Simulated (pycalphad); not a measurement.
All values are pycalphad results on the COST 507 light-alloy database (1999) (1 atm), not direct measurements. The database dates from 1999; later assessments differ in places, in temperatures and in the compounds included. Amounts are mole fractions of atoms.

Problem. Give the equilibrium state of Al-28.06N (wt.%) at 2500 K.

Solution. 
```
T = 2500.00 K, P = 101325 Pa, N = 1 mol of atoms
G = -240934 J/mol, H = -79964 J/mol, S = 64.39 J/(mol K)  (SER reference)
chemical potentials (J/mol): Al -178250, N -324367
phase             fraction      x(Al)       x(N)
ALN                 0.8576     0.5000     0.5000
LIQUID              0.1424     0.9985     0.0015
```

Problem. Give the equilibrium state of Al-28.06N (wt.%) at 600 K.

Solution. 
```
T = 600.00 K, P = 101325 Pa, N = 1 mol of atoms
G = -146240 J/mol, H = -130274 J/mol, S = 26.61 J/(mol K)  (SER reference)
chemical potentials (J/mol): Al -19990, N -314279
phase             fraction      x(Al)       x(N)
ALN                 0.8580     0.5000     0.5000
FCC_A1              0.1420     1.0000      1e-14
```

Database names, with the compositions (at.%) that they take in these runs: ALN: Al 50 N 50. FCC_A1 is fcc.
